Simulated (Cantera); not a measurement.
Charge: 1 mol MgCl2, 21 mol H2, 4.2 mol N2.

Method: chemical equilibrium by Gibbs-energy minimisation in Cantera with the NASA 1993 tables (ideal gas, pure condensed phases). Candidate condensed phases: Mg, MgCl2, NH4Cl; 18 gas species. Rates play no part.

Problem. What condenses at these points (T in °C, P in Pa): (627, 0.10); (727, 18000); (827, 0.56); (427, 100000); (377, 100)?

Solution. 
| T (°C) | P in Pa | condensed phases | Mg condensed (%) |
|---|---|---|---|
| 627 | 0.10 | gas only | 0.0 |
| 727 | 18000 | MgCl2 | 97.3 |
| 827 | 0.56 | gas only | 0.0 |
| 427 | 100000 | MgCl2 | 100.0 |
| 377 | 100 | MgCl2 | 100.0 |
